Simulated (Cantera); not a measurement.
Cantera run:

```python
import numpy as np
import cantera as ct

gas_names = """
    AL ALN ALO ALO2 AL2 AL2O AL2O2 Mg MgN MgO Mg2 N NO NO2 NO3 N2 N2O O O2 O3
""".split()
cond_names = """
    AL(cr) AL(L) ALN(s) AL2O3(a) AL2O3(L) Mg(cr) Mg(L) MgAL2O4(s) MgAL2O4(L) MgO(s) MgO(L)
""".split()


# ... load() reads the species with a 1 bar reference pressure and builds the phases ...
atoms = {
    'Al2O3': {'AL': 2, 'O': 3},
    'MgO': {'Mg': 1, 'O': 1},
    'N2': {'N': 2},
}
top_T = {'ALN(s)': 2750}  # K; cautious upper limits of use, not melting points


# ... equilibrate(T, P, feed) seeds the gas with the atoms and calls Mixture.equilibrate('TP', solver="vcs", rtol=1e-11, max_steps=5000) ...
results = []
feed = {'Al2O3': 1, 'MgO': 0.53, 'N2': 1.9}  # mol
T = 1800  # K
P = 13332.2  # Pa
mix = equilibrate(T, P, feed)
results.append((T, P, feed, dict(zip(mix.species_names, mix.species_moles))))
x = sorted(zip(gas.X, gas.species_names), reverse=True)
print(f"T = {T:g} K  P = {P:g} Pa  gas = {mix.phase_moles(0):.4g} mol")
print("   x: " + "  ".join(f"{s} {v:.3e}" for v, s in x if v > 0.0001))
print("   condensed (mol): " + ("  ".join(f"{mix.phase(i).name} {mix.phase_moles(i):.4g}"
      for i in range(1, mix.n_phases) if mix.phase_moles(i) > 1e-12) or "none"))
```

Result:

```
T = 1800 K  P = 13332.2 Pa  gas = 1.9 mol
   x: N2 1.000e+00
   condensed (mol): AL2O3(a) 0.47  MgAL2O4(s) 0.53
```

Method: chemical equilibrium by Gibbs-energy minimisation in Cantera with the NASA 1993 tables (ideal gas, pure condensed phases). Mutual solubility and eutectic melting of coexisting phases are not modelled. Condensed phases not in the tables: alloys, solid solutions and most ternary compounds.
